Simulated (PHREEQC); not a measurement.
PHREEQC input (Pitzer model, pitzer.dat):

```
SOLUTION 1
  temp 25
  units mol/kgw
  pH 7 charge
  Cl 0.0054
  Mg 0.0021
  Br 0.011
  K 0.011
END
```

Output (species under 1e-10 mol/kgw left out):

```
Initial solution 1.

-----------------------------Solution composition------------------------------

	Elements           Molality       Moles

	Br                1.100e-02   1.100e-02
	Cl                5.400e-03   5.400e-03
	K                 1.100e-02   1.100e-02
	Mg                2.100e-03   2.100e-03

----------------------------Description of solution----------------------------

                                       pH  =   2.976      Charge balance
                                       pe  =   4.000
    Specific Conductance (µS/cm,  25°C)  = 2438
                        Density (g/cm³)  =   0.99817
                               Volume (L)  =   1.00339
                        Activity of water  =   0.999
                 Ionic strength (mol/kgw)  =   1.850e-02
                       Mass of water (kg)  =   1.000e+00
                 Total alkalinity (eq/kg)  =  -1.200e-03
                       Temperature (°C)  =  25.00
                  Electrical balance (eq)  =  -3.429e-17
 Percent error, 100*(Cat-|An|)/(Cat+|An|)  =  -0.00
                               Iterations  =   9
                         Gamma iterations  =   3
                      Osmotic coefficient  =   0.95102
                         Density of water  =   0.99704
                                  Total H  = 1.110136e+02
                                  Total O  = 5.550622e+01

----------------------------Distribution of species----------------------------

                                                    MacInnes  MacInnes
                                MacInnes       Log       Log       Log    mole V
   Species          Molality    Activity  Molality  Activity     Gamma  cm³/mol

   H+              1.200e-03   1.057e-03    -2.921    -2.976    -0.055      0.00
   H2O             5.551e+01   9.995e-01     1.744    -0.000     0.000     18.07
Br            1.100e-02
   Br-             1.100e-02   9.610e-03    -1.959    -2.017    -0.059     24.76
Cl            5.400e-03
   Cl-             5.400e-03   4.712e-03    -2.268    -2.327    -0.059     18.17
K             1.100e-02
   K+              1.100e-02   9.612e-03    -1.959    -2.017    -0.059      9.10
Mg            2.100e-03
   Mg+2            2.100e-03   1.240e-03    -2.678    -2.907    -0.229    -21.52

------------------------------Saturation indices-------------------------------

  Phase               SI** log IAP   log K(298 K,   1 atm)

  Bischofite      -12.15     -7.56    4.59  MgCl2:6H2O
  Brucite         -14.06    -24.94  -10.88  Mg(OH)2
  Carnallite      -16.33    -11.91    4.42  KMgCl3:6H2O
  H2O(g)           -1.50     -0.00    1.50  H2O
  MgCl2_2H2O      -22.12     -7.56   14.56  MgCl2:2H2O
  MgCl2_4H2O      -14.54     -7.56    6.98  MgCl2:4H2O
  Sylvite          -5.25     -4.34    0.90  KCl

**For a gas, SI = log10(fugacity). Fugacity = pressure * phi / 1 atm.
  For ideal gases, phi = 1.
```

No solid was allowed to form. Species that the database lacks are ignored. Rows of some solids may be left out of the saturation table. The pe isn't typed and stays at its default of 4, so the indices of metals, sulfur and redox gases mean little.
